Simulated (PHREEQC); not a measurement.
Part of a PHREEQC output (ion-association model, phreeqc.dat) (species under 1e-09 mol/kgw left out):

```
Initial solution 1.

-----------------------------Solution composition------------------------------

	Elements           Molality       Moles

	Ca                1.500e-03   1.500e-03
	Na                1.900e-02   1.900e-02
	S(6)              1.100e-02   1.100e-02
	Si                1.100e-05   1.100e-05

----------------------------Description of solution----------------------------

                                       pH  =   6.548      Charge balance
                                       pe  =   4.000
    Specific Conductance (µS/cm,  75°C)  = 5050
                        Density (g/cm³)  =   0.97620
                               Volume (L)  =   1.02597
                        Activity of water  =   0.999
                 Ionic strength (mol/kgw)  =   3.111e-02
                       Mass of water (kg)  =   1.000e+00
                 Total alkalinity (eq/kg)  =   4.802e-17
                       Temperature (°C)  =  75.00
                  Electrical balance (eq)  =   1.515e-13
 Percent error, 100*(Cat-|An|)/(Cat+|An|)  =   0.00
                               Iterations  =   4
                                  Total H  = 1.110125e+02
                                  Total O  = 5.555026e+01

----------------------------Distribution of species----------------------------

                                               Log       Log       Log    mole V
   Species          Molality    Activity  Molality  Activity     Gamma  cm³/mol

   OH-             8.761e-07   7.247e-07    -6.057    -6.140    -0.082     -4.18
   H+              3.287e-07   2.831e-07    -6.483    -6.548    -0.065      0.00
   H2O             5.551e+01   9.995e-01     1.744    -0.000     0.000     18.48
Ca            1.500e-03
   Ca+2            9.439e-04   4.711e-04    -3.025    -3.327    -0.302    -18.11
   CaSO4           5.560e-04   5.600e-04    -3.255    -3.252     0.003      8.59
   CaHSO4+         3.226e-09   2.687e-09    -8.491    -8.571    -0.079     (0)
Na            1.900e-02
   Na+             1.842e-02   1.540e-02    -1.735    -1.812    -0.078      0.21
   NaSO4-          5.841e-04   4.911e-04    -3.233    -3.309    -0.075     11.20
S(6)          1.100e-02
   SO4-2           9.859e-03   4.849e-03    -2.006    -2.314    -0.308     16.21
   NaSO4-          5.841e-04   4.911e-04    -3.233    -3.309    -0.075     11.20
   CaSO4           5.560e-04   5.600e-04    -3.255    -3.252     0.003      8.59
   HSO4-           5.696e-07   4.745e-07    -6.244    -6.324    -0.079     41.55
   CaHSO4+         3.226e-09   2.687e-09    -8.491    -8.571    -0.079     (0)
Si            1.100e-05
   H4SiO4          1.097e-05   1.105e-05    -4.960    -4.956     0.003     49.53
   H3SiO4-         2.513e-08   2.088e-08    -7.600    -7.680    -0.080     27.76

------------------------------Saturation indices-------------------------------

  Phase               SI** log IAP   log K(348 K,   1 atm)

  Chalcedony       -1.90     -4.96   -3.05  SiO2
  Gypsum           -0.93     -5.64   -4.72  CaSO4:2H2O
  H2(g)           -21.30    -24.43   -3.13  H2
  H2O(g)           -0.42     -0.00    0.42  H2O
  O2(g)           -26.60    -29.70   -3.10  O2
  Quartz           -1.61     -4.96   -3.35  SiO2
  SiO2(a)          -2.60     -4.96   -2.36  SiO2

**For a gas, SI = log10(fugacity). Fugacity = pressure * phi / 1 atm.
  For ideal gases, phi = 1.
```

Q: What share of the Ca does its main species hold, and what mean charge does dissolved Ca carry?

A: Ca+2 holds 63 % of the Ca; over all its species the charge per Ca is 1.26.

No solid was allowed to form. Species that the database lacks are ignored. At this temperature some constants are extrapolated from 25 °C, and those without enthalpy data are left unchanged. Rows of some solids may be left out of the saturation table. The pe isn't typed and stays at its default of 4, so the indices of metals, sulfur and redox gases mean little. Solids whose constants lack an enthalpy keep their 25 °C log K in the table.
